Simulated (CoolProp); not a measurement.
1-butene at 293.15 K and 0.117 MPa is compressed adiabatically to 0.693 MPa with isentropic efficiency 0.7. Each further row changes one setting.

The numbers come from the reference Helmholtz-energy equation of state, Lemmon 2005 in CoolProp. It is a short technical equation, of lower accuracy than the large ones.

| case | work (kJ/kg) | final temperature (K) | final density (kg/m³) |
|---|---|---|---|
| as stated | [?] | [?] | [?] |
| efficiency 1 | [?] | 351.6 | 15.1 |
| efficiency 0.65 | [?] | [?] | [?] |

Complete the blanks.


- as stated, work (kJ/kg): 113
- as stated, final temperature (K): 369.3
- as stated, final density (kg/m³): 14.0
- efficiency 1, work (kJ/kg): 79.0
- efficiency 0.65, work (kJ/kg): 121
- efficiency 0.65, final temperature (K): 373.8
- efficiency 0.65, final density (kg/m³): 13.8
